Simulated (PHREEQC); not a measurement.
PHREEQC input (ion-association model, wateq4f.dat):

```
SOLUTION 1
  temp 25
  units mmol/kgw
  pH 7 charge
  N(5) 1.36
  K 1.36
  C(4) 1 CO2(g) -3.4
END
```

Output (species under 1e-08 mol/kgw left out):

```
Initial solution 1.

-----------------------------Solution composition------------------------------

	Elements           Molality       Moles

	C(4)              1.610e-05   1.610e-05  Equilibrium with CO2(g)
	K                 1.360e-03   1.360e-03
	N(5)              1.360e-03   1.360e-03

----------------------------Description of solution----------------------------

                                       pH  =   5.609      Charge balance
                                       pe  =   4.000
                        Activity of water  =   1.000
                 Ionic strength (mol/kgw)  =   1.363e-03
                       Mass of water (kg)  =   1.000e+00
                 Total alkalinity (eq/kg)  =  -3.441e-13
                       Total CO2 (mol/kg)  =   1.610e-05
                       Temperature (°C)  =  25.00
                  Electrical balance (eq)  =   3.441e-13
 Percent error, 100*(Cat-|An|)/(Cat+|An|)  =   0.00
                               Iterations  =   8
                                  Total H  = 1.110124e+02
                                  Total O  = 5.551033e+01

----------------------------Distribution of species----------------------------

                                               Log       Log       Log    mole V
   Species          Molality    Activity  Molality  Activity     Gamma  cm³/mol

   H+              2.557e-06   2.459e-06    -5.592    -5.609    -0.017      0.00
   H2O             5.551e+01   1.000e+00     1.744    -0.000     0.000     18.07
C(4)          1.610e-05
   CO2             1.355e-05   1.355e-05    -4.868    -4.868     0.000     (0)
   HCO3-           2.553e-06   2.451e-06    -5.593    -5.611    -0.018     (0)
K             1.360e-03
   K+              1.360e-03   1.305e-03    -2.866    -2.885    -0.018     (0)
N(5)          1.360e-03
   NO3-            1.360e-03   1.304e-03    -2.866    -2.885    -0.018     (0)

------------------------------Saturation indices-------------------------------

  Phase               SI** log IAP   log K(298 K,   1 atm)

  CO2(g)           -3.40     -4.87   -1.47  CO2
  H2(g)           -19.22    -22.37   -3.15  H2
  H2O(g)           -1.51     -0.00    1.51  H2O
  O2(g)           -44.75    -47.64   -2.89  O2

**For a gas, SI = log10(fugacity). Fugacity = pressure * phi / 1 atm.
  For ideal gases, phi = 1.
```

No solid was allowed to form. Rows of some solids may be left out of the saturation table. The pe isn't typed and stays at its default of 4, so the indices of metals, sulfur and redox gases mean little.
